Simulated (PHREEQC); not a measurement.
Part of a PHREEQC output (Pitzer model, pitzer.dat) (species under 1e-09 mol/kgw left out):

```
Initial solution 1.

-----------------------------Solution composition------------------------------

	Elements           Molality       Moles

	C(4)              2.700e-02   2.700e-02
	K                 2.700e-02   2.700e-02
	Na                5.400e-02   5.400e-02
	Si                4.200e-05   4.200e-05

----------------------------Description of solution----------------------------

                                       pH  =  12.977      Charge balance
                                       pe  =   4.000
    Specific Conductance (µS/cm,   7°C)  = 6848
                        Density (g/cm³)  =   1.00492
                               Volume (L)  =   0.99947
                        Activity of water  =   0.998
                 Ionic strength (mol/kgw)  =   1.080e-01
                       Mass of water (kg)  =   1.000e+00
                 Total alkalinity (eq/kg)  =   8.100e-02
                       Total CO2 (mol/kg)  =   2.700e-02
                       Temperature (°C)  =   6.80
                           Pressure (atm)  = 10.00
                  Electrical balance (eq)  =  -2.593e-10
 Percent error, 100*(Cat-|An|)/(Cat+|An|)  =  -0.00
                               Iterations  =  14
                         Gamma iterations  =   3
                      Osmotic coefficient  =   0.88707
                         Density of water  =   1.00035
                                  Total H  = 1.110396e+02
                                  Total O  = 5.561437e+01

----------------------------Distribution of species----------------------------

                                                    MacInnes  MacInnes
                                MacInnes       Log       Log       Log    mole V
   Species          Molality    Activity  Molality  Activity     Gamma  cm³/mol

   OH-             2.699e-02   2.104e-02    -1.569    -1.677    -0.108     -4.87
   H2O             5.551e+01   9.978e-01     1.744    -0.001     0.000     18.01
C(4)          2.700e-02
   CO3-2           2.696e-02   9.667e-03    -1.569    -2.015    -0.445     -5.76
   HCO3-           4.178e-05   3.493e-05    -4.379    -4.457    -0.078     23.18
K             2.700e-02
   K+              2.700e-02   2.087e-02    -1.569    -1.681    -0.112      8.48
Na            5.400e-02
   Na+             5.400e-02   4.124e-02    -1.268    -1.385    -0.117     -2.29
Si            4.200e-05
   H3SiO4-         2.953e-05   2.192e-05    -4.530    -4.659    -0.129     27.45
   H2SiO4-2        1.244e-05   3.812e-06    -4.905    -5.419    -0.514     (0)
   H4SiO4          3.144e-08   3.171e-08    -7.503    -7.499     0.004     54.14

------------------------------Saturation indices-------------------------------

  Phase               SI** log IAP   log K(279 K,  10 atm)

  Chalcedony       -3.72     -7.50   -3.77  SiO2
  CO2(g)           -9.73    -10.95   -1.23  CO2
  H2O(g)           -2.00     -0.00    2.00  H2O
  Kalicinite       -6.73    -16.67   -9.94  KHCO3
  Nahcolite        -5.64    -16.38  -10.73  NaHCO3
  Natron           -3.94     -4.79   -0.85  Na2CO3:10H2O
  Quartz           -3.23     -7.50   -4.26  SiO2
  SiO2(a)          -4.66     -7.50   -2.83  SiO2
  Trona            -9.79    -21.16  -11.37  Na3H(CO3)2:2H2O

**For a gas, SI = log10(fugacity). Fugacity = pressure * phi / 1 atm.
  For ideal gases, phi = 1.
```

Problem. What share of the Si does its main species hold, and what mean charge does dissolved Si carry?

Solution. H3SiO4- holds 70 % of the Si; over all its species the charge per Si is -1.30.

No solid was allowed to form. At this temperature some constants are extrapolated from 25 °C, and those without enthalpy data are left unchanged. Rows of some solids may be left out of the saturation table. The pe isn't typed and stays at its default of 4, so the indices of metals, sulfur and redox gases mean little. Solids whose constants lack an enthalpy keep their 25 °C log K in the table.
